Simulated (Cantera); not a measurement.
What does this Cantera script print?

```python
import numpy as np
import cantera as ct

gas_names = """
    C CN C2 CCN CNC C2N2 C3 C4 C4N2 C5 N N2 Ti
""".split()
cond_names = """
    C(gr) Ti(a) Ti(b) Ti(L) TiC(s) TiC(L) TiN(s) TiN(L)
""".split()


def load(file, names, dense=False):
    # The tables refer to 1 bar. Condensed volumes are neglected.
    table = {s.name: s for s in ct.Species.list_from_file(file)}
    out = []
    for n in names:
        d = dict(table[n].input_data)
        d["thermo"] = dict(d["thermo"], **{"reference-pressure": 1e5})
        if dense:
            d["equation-of-state"] = {"model": "constant-volume", "density": "1e6 g/cm^3"}
        out.append(ct.Species.from_dict(d))
    return out


gas = ct.Solution(thermo="ideal-gas", species=load("nasa_gas.yaml", gas_names))
cond = {s.name: ct.Solution(thermo="fixed-stoichiometry", species=[s], name=s.name)
        for s in load("nasa_condensed.yaml", cond_names, dense=True)}
atoms = {
    'TiN': {'Ti': 1, 'N': 1},
    'C': {'C': 1},
    'N2': {'N': 2},
}
top_T = {'C(gr)': 4500}  # K; cautious upper limits of use, not melting points


def equilibrate(T, P, feed):
    n = {}
    for name, mol in feed.items():
        for a, k in atoms[name].items():
            n[a] = n.get(a, 0.0) + k * mol
    gas.TPX = T, P, n
    mass = sum(n.values()) * gas.mean_molecular_weight
    gas.equilibrate("TP")
    valid = [c for c in cond.values() if c.min_temp <= T <= top_T.get(c.name, c.max_temp)]
    mix = ct.Mixture([(gas, mass / gas.mean_molecular_weight)] + [(c, 0.0) for c in valid])
    mix.T, mix.P = T, P
    mix.equilibrate("TP", solver="vcs", rtol=1e-11, max_steps=5000)
    return mix


results = []
feed = {'TiN': 1, 'C': 0.011, 'N2': 0.014}  # mol
P = 1333.22  # Pa
for T in [1450, 1600, 1750, 1900, 2050, 2200, 2350, 2500, 2650, 2800, 2950]:
    mix = equilibrate(T, P, feed)
    results.append((T, P, feed, dict(zip(mix.species_names, mix.species_moles))))

top = {s: max(r[3][s] / sum(r[3][g] for g in gas_names) for r in results) for s in gas_names}
cols = sorted((s for s in top if top[s] > 1e-05), key=lambda s: -top[s])[:9]
seen = [c for c in cond_names if any(r[3].get(c, 0) > 1e-12 for r in results)]
print("log10 of partial pressures in bar; condensed amounts in mol")
print(f"{'T/K':>10s}" + "".join(f"{s[:9]:>10s}" for s in cols + seen))
for T, P, feed, n in results:
    ng = sum(n[g] for g in gas_names)
    print(f"{T:10.4g}" + "".join(f"{np.log10(max(n[s] / ng * P / 1e5, 1e-99)):10.3f}" for s in cols)
          + "".join(f"{n.get(c, 0):10.4g}" for c in seen))
```

Output:

```
log10 of partial pressures in bar; condensed amounts in mol
       T/K        N2        Ti        CN         N         C     C(gr)    TiC(s)    TiN(s)
      1450    -1.875   -15.810   -11.503   -14.728   -17.627     0.011         0         1
      1600    -1.875   -13.123   -10.239   -13.112   -15.412         0     0.011     0.989
      1750    -1.875   -10.904    -9.428   -11.772   -13.812         0     0.011     0.989
      1900    -1.875    -9.041    -8.745   -10.642   -12.464         0     0.011     0.989
      2050    -1.875    -7.456    -8.161    -9.676   -11.312         0     0.011     0.989
      2200    -1.875    -6.092    -7.656    -8.842   -10.315         0     0.011     0.989
      2350    -1.876    -4.907    -7.214    -8.114    -9.445         0     0.011     0.989
      2500    -1.880    -3.866    -6.829    -7.474    -8.681         0     0.011    0.9888
      2650    -1.915    -2.930    -6.518    -6.922    -8.018         0     0.011     0.987
      2800    -2.341    -2.057    -6.477    -6.627    -7.466         0   0.01096         0
      2950    -2.342    -2.057    -5.468    -6.169    -6.189         0   0.01054         0
```

Equilibrium computed with Cantera from the NASA thermochemical tables; the gas is ideal and each condensed phase is pure. Mutual solubility and eutectic melting of coexisting phases are not modelled. TiN, TiC: taken at fixed stoichiometry. Condensed phases not in the tables: solid solutions among these carbides, nitrides and lower oxides.
